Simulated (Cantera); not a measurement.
Cantera run:

```python
import numpy as np
import cantera as ct

gas_names = """
    C CH CH2 CH3 CH2OH CH3O CH4 CH3OH CN CO CO2 COOH C2 C2H CHCO,ketyl C2H2,acetylene C2H2,vinylidene
    CH2CO,ketene C2H3,vinyl CH3CN CH3CO,acetyl C2H4 C2H4O,ethylen CH3CHO,ethanal CH3COOH (HCOOH)2 C2H5
    C2H6 CH3OCH3 C2H5OH CCN CNC C2N2 C2O C3 C3H3,propargyl C3H4,allene C3H4,propyne C3H4,cyclo-
    C3H5,allyl C3H6,propylene C3H6,cyclo- C3H6O C3H7,n-propyl C3H7,i-propyl C3H8 C3H8O,1propanol
    C3H8O,2propanol C3O2 C4 C4H2 C4H4,1,3-cyclo- C4H6,butadiene C4H6,2-butyne C4H6,cyclo- C4H8,1-butene
    C4H8,cis2-buten C4H8,tr2-butene C4H8,isobutene C4H8,cyclo- (CH3COOH)2 C4H9,n-butyl C4H9,i-butyl
    C4H9,s-butyl C4H9,t-butyl C4H10,isobutane C4H10,n-butane C4N2 C5 C5H6,1,3cyclo- C5H8,cyclo-
    C5H10,1-pentene C5H10,cyclo- C5H11,pentyl C5H11,t-pentyl C5H12,n-pentane C5H12,i-pentane
    CH3C(CH3)2CH3 C6H2 C6H5,phenyl C6H5O,phenoxy C6H6 C6H5OH,phenol C6H10,cyclo- C6H12,1-hexene
    C6H12,cyclo- C6H13,n-hexyl C7H7,benzyl C7H8 C7H8O,cresol C7H14,1-heptene C7H15,n-heptyl
    C7H16,n-heptane C8H8,styrene C8H10,ethylbenz C8H16,1-octene C8H17,n-octyl C8H18,isooctane
    C8H18,n-octane C9H19,n-nonyl C10H8,naphthale C10H21,n-decyl C12H9,o-bipheny C12H10,bipheny Cu CuO
    Cu2 H HCN HCO HCCN HNC HNCO HNO HNO2 HNO3 HO2 H2 HCHO,formaldehy HCOOH H2O H2O2 N NCO NH NH2 NH3
    NH2OH NO NO2 NO3 N2 N2H2 N2H4 N2O O OH O2 O3
""".split()
cond_names = """
    C(gr) C6H6(L) C7H8(L) C8H18(L),n-octa Cu(cr) Cu(L) CuO(s) CuO2H2(s) Cu2O(s) Cu2O(L) H2O(s) H2O(L)
""".split()


def load(file, names, dense=False):
    # The tables refer to 1 bar. Condensed volumes are neglected.
    table = {s.name: s for s in ct.Species.list_from_file(file)}
    out = []
    for n in names:
        d = dict(table[n].input_data)
        d["thermo"] = dict(d["thermo"], **{"reference-pressure": 1e5})
        if dense:
            d["equation-of-state"] = {"model": "constant-volume", "density": "1e6 g/cm^3"}
        out.append(ct.Species.from_dict(d))
    return out


gas = ct.Solution(thermo="ideal-gas", species=load("nasa_gas.yaml", gas_names))
cond = {s.name: ct.Solution(thermo="fixed-stoichiometry", species=[s], name=s.name)
        for s in load("nasa_condensed.yaml", cond_names, dense=True)}
atoms = {
    'Cu': {'Cu': 1},
    'CO': {'C': 1, 'O': 1},
    'H2': {'H': 2},
    'NH3': {'N': 1, 'H': 3},
}
top_T = {'C(gr)': 4500, 'CuO(s)': 1390}  # K; cautious upper limits of use, not melting points


def equilibrate(T, P, feed):
    n = {}
    for name, mol in feed.items():
        for a, k in atoms[name].items():
            n[a] = n.get(a, 0.0) + k * mol
    gas.TPX = T, P, n
    mass = sum(n.values()) * gas.mean_molecular_weight
    gas.equilibrate("TP")
    valid = [c for c in cond.values() if c.min_temp <= T <= top_T.get(c.name, c.max_temp)]
    mix = ct.Mixture([(gas, mass / gas.mean_molecular_weight)] + [(c, 0.0) for c in valid])
    mix.T, mix.P = T, P
    mix.equilibrate("TP", solver="vcs", rtol=1e-11, max_steps=5000)
    return mix


results = []
feed = {'Cu': 1, 'CO': 6.1, 'H2': 1.7, 'NH3': 0.17}  # mol
P = 24000  # Pa
for T in [998, 1098, 1198, 1298, 1398, 1498, 1598]:
    mix = equilibrate(T, P, feed)
    results.append((T, P, feed, dict(zip(mix.species_names, mix.species_moles))))
    x = sorted(zip(gas.X, gas.species_names), reverse=True)
    print(f"T = {T:g} K  P = {P:g} Pa  gas = {mix.phase_moles(0):.4g} mol")
    print("   x: " + "  ".join(f"{s} {v:.3e}" for v, s in x if v > 0.001))
    print("   condensed (mol): " + ("  ".join(f"{mix.phase(i).name} {mix.phase_moles(i):.4g}"
          for i in range(1, mix.n_phases) if mix.phase_moles(i) > 1e-12) or "none"))
```

Output:

```
T = 998 K  P = 24000 Pa  gas = 7.535 mol
   x: CO 6.674e-01  H2 2.410e-01  CO2 6.319e-02  H2O 1.576e-02  N2 1.128e-02  CH4 1.360e-03
   condensed (mol): C(gr) 0.5847  Cu(cr) 1
T = 1098 K  P = 24000 Pa  gas = 8.01 mol
   x: CO 7.340e-01  H2 2.392e-01  CO2 1.181e-02  N2 1.061e-02  H2O 3.873e-03
   condensed (mol): C(gr) 0.1216  Cu(cr) 1
T = 1198 K  P = 24000 Pa  gas = 8.108 mol
   x: CO 7.460e-01  H2 2.395e-01  N2 1.048e-02  CO2 2.597e-03  H2O 1.139e-03
   condensed (mol): C(gr) 0.02846  Cu(cr) 1
T = 1298 K  P = 24000 Pa  gas = 8.13 mol
   x: CO 7.485e-01  H2 2.398e-01  N2 1.045e-02
   condensed (mol): C(gr) 0.008066  Cu(cr) 1
T = 1398 K  P = 24000 Pa  gas = 8.136 mol
   x: CO 7.491e-01  H2 2.400e-01  N2 1.043e-02
   condensed (mol): C(gr) 0.002546  Cu(L) 1
T = 1498 K  P = 24000 Pa  gas = 8.139 mol
   x: CO 7.492e-01  H2 2.400e-01  N2 1.042e-02
   condensed (mol): C(gr) 0.000594  Cu(L) 0.9997
T = 1598 K  P = 24000 Pa  gas = 8.141 mol
   x: CO 7.492e-01  H2 2.400e-01  N2 1.040e-02
   condensed (mol): Cu(L) 0.9987
```

Equilibrium computed with Cantera from the NASA thermochemical tables; the gas is ideal and each condensed phase is pure.
